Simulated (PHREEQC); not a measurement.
Part of a PHREEQC output (ion-association model, wateq4f.dat) (species under 1e-09 mol/kgw left out):

```
Initial solution 1.

-----------------------------Solution composition------------------------------

	Elements           Molality       Moles

	Cl                2.202e-01   2.202e-01
	Mg                1.200e-04   1.200e-04
	Na                2.200e-01   2.200e-01
	S(6)              3.000e-02   3.000e-02

----------------------------Description of solution----------------------------

                                       pH  =   1.521      Charge balance
                                       pe  =   4.000
                        Activity of water  =   0.991
                 Ionic strength (mol/kgw)  =   2.638e-01
                       Mass of water (kg)  =   1.000e+00
                 Total alkalinity (eq/kg)  =  -6.000e-02
                       Temperature (°C)  =  70.00
                  Electrical balance (eq)  =  -3.096e-14
 Percent error, 100*(Cat-|An|)/(Cat+|An|)  =  -0.00
                               Iterations  =   9
                                  Total H  = 1.110724e+02
                                  Total O  = 5.562622e+01

----------------------------Distribution of species----------------------------

                                               Log       Log       Log    mole V
   Species          Molality    Activity  Molality  Activity     Gamma  cm³/mol

   H+              3.901e-02   3.013e-02    -1.409    -1.521    -0.112      0.00
   H2O             5.551e+01   9.914e-01     1.744    -0.004     0.000     18.43
Cl            2.202e-01
   Cl-             2.202e-01   1.473e-01    -0.657    -0.832    -0.175     (0)
Mg            1.200e-04
   Mg+2            9.364e-05   2.730e-05    -4.029    -4.564    -0.535     (0)
   MgSO4           2.636e-05   2.801e-05    -4.579    -4.553     0.026     (0)
Na            2.200e-01
   Na+             2.178e-01   1.543e-01    -0.662    -0.812    -0.150     (0)
   NaSO4-          2.229e-03   1.584e-03    -2.652    -2.800    -0.148     (0)
S(6)          3.000e-02
   HSO4-           2.099e-02   1.448e-02    -1.678    -1.839    -0.161     (0)
   SO4-2           6.755e-03   1.599e-03    -2.170    -2.796    -0.626     (0)
   NaSO4-          2.229e-03   1.584e-03    -2.652    -2.800    -0.148     (0)
   MgSO4           2.636e-05   2.801e-05    -4.579    -4.553     0.026     (0)

------------------------------Saturation indices-------------------------------

  Phase               SI** log IAP   log K(343 K,   1 atm)

  Brucite         -15.76     -1.53   14.24  Mg(OH)2
  Epsomite         -5.52     -7.39   -1.87  MgSO4:7H2O
  H2(g)           -11.04    -14.36   -3.32  H2
  H2O(g)           -0.50     -0.00    0.50  H2O
  Halite           -3.31     -1.64    1.67  NaCl
  Mirabilite       -5.17     -4.46    0.71  Na2SO4:10H2O
  O2(g)           -47.96    -51.05   -3.09  O2
  Thenardite       -4.19     -4.42   -0.23  Na2SO4

**For a gas, SI = log10(fugacity). Fugacity = pressure * phi / 1 atm.
  For ideal gases, phi = 1.
```

What share of the Na does its main species hold, and what mean charge does dissolved Na carry?

Na+ holds 99 % of the Na; over all its species the charge per Na is 0.98.

No solid was allowed to form. At this temperature some constants are extrapolated from 25 °C, and those without enthalpy data are left unchanged. Rows of some solids may be left out of the saturation table. The pe isn't typed and stays at its default of 4, so the indices of metals, sulfur and redox gases mean little. Solids whose constants lack an enthalpy keep their 25 °C log K in the table.
